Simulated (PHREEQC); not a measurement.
Predominance of Cu at 25 °C: total Cu 0.002 mol/kgw, in an inert sodium salt; pH is set by adding NaOH or an inert acid, and the ionic strength runs from 0.018 to 0.15 mol/kgw over the map. No CO2 enters from the air. The second axis is pe, inside the stability field of water, with full redox equilibrium. Only these solids could form: Tenorite, CuMetal, Cuprite.  Each point names the form that holds most of the Cu.

All values are PHREEQC results (ion-association model, wateq4f.dat), not measurements.

Question: Which form predominates at each of these points? (1) pH 1, pe 10 (Eh 0.59 V); (2) pH 4, pe 6 (Eh 0.35 V); (3) pH 9, pe 9 (Eh 0.53 V); (4) pH 10, pe 0 (Eh 0.00 V); (5) pH 5, pe 1 (Eh 0.06 V); (6) pH 7, pe 3 (Eh 0.18 V).

Answer: (1) Cu+2; (2) Cu+2; (3) Tenorite (solid); (4) Cuprite (solid); (5) CuMetal (solid); (6) Cuprite (solid).

Phases and species missing from the database can't appear, and slow reactions may keep a real system off this map.
